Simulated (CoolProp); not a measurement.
The fluid at 298.15 K and 0.911 MPa expands adiabatically to 0.0653 MPa with isentropic efficiency 0.8. The same conditions are run with several fluids, on thermodynamics alone (safety and materials aside).

Model: reference Helmholtz-energy equation of state of each fluid (propylene: Lemmon 2013; CHF3 (R23): Penoncello 2003; CH3F (R41): Lemmon 2006), in CoolProp.

### Question
Rank propylene, CHF3 (R23), CH3F (R41) by work (kJ/kg), highest first.

### Answer
CH3F (R41) (109), propylene (94.5), CHF3 (R23) (56.2)

```csv
fluid,final temperature (K),final phase,final density (kg/m³)
propylene,216.3,"two-phase, vapour fraction 0.989",1.59
CHF3 (R23),202.5,gas,2.77
CH3F (R41),187.2,"two-phase, vapour fraction 0.987",1.50
```
